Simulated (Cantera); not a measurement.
Predominance diagram of Li at 1200 K against the partial pressures of O2 and H2O (log10, bar). Cantera with NASA thermochemical tables; ideal gases at 1 bar, condensed phases pure. Candidates: Li(l), LiH(l), LiOH(l), Li2O(s). Only these pure phases compete in this equilibrium. Not in the tables: the peroxide.

```
log p(H2O) \ log p(O2)
        columns: -16, -15.2, -14.3, -13.5, -12.6, -11.8, -10.9, -10.1, -9.3, -8.4, -7.6, -6.7, -5.9, -5.1, -4.2, -3.4, -2.5, -1.7, -0.8, 0
      0  A A A A A A A A A A A A A A A A A A A A
     -1  B B B B B B B B B B B B B B B B B B B B
     -2  B B B B B B B B B B B B B B B B B B B B
     -3  B B B B B B B B B B B B B B B B B B B B
     -4  B B B B B B B B B B B B B B B B B B B B
     -5  B B B B B B B B B B B B B B B B B B B B
     -6  B B B B B B B B B B B B B B B B B B B B
     -7  B B B B B B B B B B B B B B B B B B B B
     -8  B B B B B B B B B B B B B B B B B B B B
     -9  B B B B B B B B B B B B B B B B B B B B
    -10  B B B B B B B B B B B B B B B B B B B B
    -11  B B B B B B B B B B B B B B B B B B B B
    -12  B B B B B B B B B B B B B B B B B B B B
    -13  B B B B B B B B B B B B B B B B B B B B
```

A: LiOH(l); B: Li2O(s).
